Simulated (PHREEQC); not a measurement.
Solution (20 °C): 0.075 mol CuSO4, 0.00033 mol HCl and 0.00155 mol H3BO3 per kg of water. Closed to the air; pH follows from the charge balance.

Computed with PHREEQC (ion-association model, wateq4f.dat).

### Question
Give the saturation index SI = log(IAP/K) of Brochantite (Cu4(OH)6SO4), Atacamite (Cu2(OH)3Cl), Chalcanthite (CuSO4:5H2O), before anything precipitates. Which could form?

### Answer
Brochantite -1.14; Atacamite -3.16; Chalcanthite -1.09. All of them are undersaturated. (pH 3.92.)
